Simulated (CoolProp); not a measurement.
Properties of CF3OCH3 (HFE-143m) at several states (Tc = 104.8 °C, pc = 3.645 MPa, ω = 0.289).

Model: reference Helmholtz-energy equation of state, Akasaka 2012, in CoolProp.

| T (°C) | p (MPa) | phase | Z | expansivity (1/kK) |
|---|---|---|---|---|
| 23.35 | 0.0173 | gas | 0.9958 | 3.427 |
| -7.05 | 1.22 | liquid | [?] | [?] |
| 128.25 | 7.2 | supercritical | [?] | [?] |

Q: Complete the blanks.

A: 
- -7.05, Z: 0.04620
- -7.05, expansivity (1/kK): 2.378
- 128.25, Z: 0.3243
- 128.25, expansivity (1/kK): 12.66
